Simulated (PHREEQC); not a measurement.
PHREEQC input (ion-association model, phreeqc.dat):

```
SOLUTION 1
  temp 25
  units mol/kgw
  pH 7 charge
  S(6) 0.47
  Cl 0.2093
  Al 0.0031
  Cu(2) 0.1
END
```

Output (species under 1e-08 mol/kgw left out):

```
Initial solution 1.

-----------------------------Solution composition------------------------------

	Elements           Molality       Moles

	Al                3.100e-03   3.100e-03
	Cl                2.093e-01   2.093e-01
	Cu(2)             1.000e-01   1.000e-01
	S(6)              4.700e-01   4.700e-01

----------------------------Description of solution----------------------------

                                       pH  =   0.394      Charge balance
                                       pe  =   4.000
    Specific Conductance (µS/cm,  25°C)  = 153828
                        Density (g/cm³)  =   1.03666
                               Volume (L)  =   1.02248
                        Activity of water  =   0.978
                 Ionic strength (mol/kgw)  =   8.131e-01
                       Mass of water (kg)  =   1.000e+00
                 Total alkalinity (eq/kg)  =  -9.400e-01
                       Temperature (°C)  =  25.00
                  Electrical balance (eq)  =   1.388e-16
 Percent error, 100*(Cat-|An|)/(Cat+|An|)  =   0.00
                               Iterations  =  14
                                  Total H  = 1.119524e+02
                                  Total O  = 5.738622e+01

----------------------------Distribution of species----------------------------

                                               Log       Log       Log    mole V
   Species          Molality    Activity  Molality  Activity     Gamma  cm³/mol

   H+              5.394e-01   4.040e-01    -0.268    -0.394    -0.125      0.00
   H2O             5.551e+01   9.781e-01     1.744    -0.010     0.000     18.07
Al            3.100e-03
   AlSO4+          1.867e-03   1.186e-03    -2.729    -2.926    -0.197     (0)
   Al+3            6.487e-04   4.819e-05    -3.188    -4.317    -1.129    -40.13
   Al(SO4)2-       4.593e-04   2.917e-04    -3.338    -3.535    -0.197     (0)
   AlHSO4+2        1.253e-04   4.248e-05    -3.902    -4.372    -0.470     (0)
Cl            2.093e-01
   Cl-             2.003e-01   1.242e-01    -0.698    -0.906    -0.208     18.86
   CuCl+           8.381e-03   5.162e-03    -2.077    -2.287    -0.210      2.10
   CuCl2           2.854e-04   3.442e-04    -3.545    -3.463     0.081     31.02
   CuCl3-          2.462e-07   1.516e-07    -6.609    -6.819    -0.210     (0)
Cu(2)         1.000e-01
   Cu+2            7.099e-02   1.545e-02    -1.149    -1.811    -0.662    -25.22
   CuSO4           2.035e-02   2.453e-02    -1.692    -1.610     0.081     13.09
   CuCl+           8.381e-03   5.162e-03    -2.077    -2.287    -0.210      2.10
   CuCl2           2.854e-04   3.442e-04    -3.545    -3.463     0.081     31.02
   CuCl3-          2.462e-07   1.516e-07    -6.609    -6.819    -0.210     (0)
S(6)          4.700e-01
   HSO4-           4.005e-01   3.056e-01    -0.397    -0.515    -0.117     41.03
   SO4-2           4.623e-02   7.780e-03    -1.335    -2.109    -0.774     17.80
   CuSO4           2.035e-02   2.453e-02    -1.692    -1.610     0.081     13.09
   AlSO4+          1.867e-03   1.186e-03    -2.729    -2.926    -0.197     (0)
   Al(SO4)2-       4.593e-04   2.917e-04    -3.338    -3.535    -0.197     (0)
   AlHSO4+2        1.253e-04   4.248e-05    -3.902    -4.372    -0.470     (0)

------------------------------Saturation indices-------------------------------

  Phase               SI** log IAP   log K(298 K,   1 atm)

  Al(OH)3(a)      -13.97     -3.17   10.80  Al(OH)3
  Gibbsite        -11.28     -3.17    8.11  Al(OH)3
  H2(g)            -8.84    -11.94   -3.10  H2
  H2O(g)           -1.51     -0.01    1.50  H2O
  O2(g)           -65.63    -68.52   -2.89  O2

**For a gas, SI = log10(fugacity). Fugacity = pressure * phi / 1 atm.
  For ideal gases, phi = 1.
```

No solid was allowed to form. Caution: at this ionic strength the ion-association model is outside its range; a Pitzer model would be the better tool where its parameters exist. Species that the database lacks are ignored. Rows of some solids may be left out of the saturation table. The pe isn't typed and stays at its default of 4, so the indices of metals, sulfur and redox gases mean little.
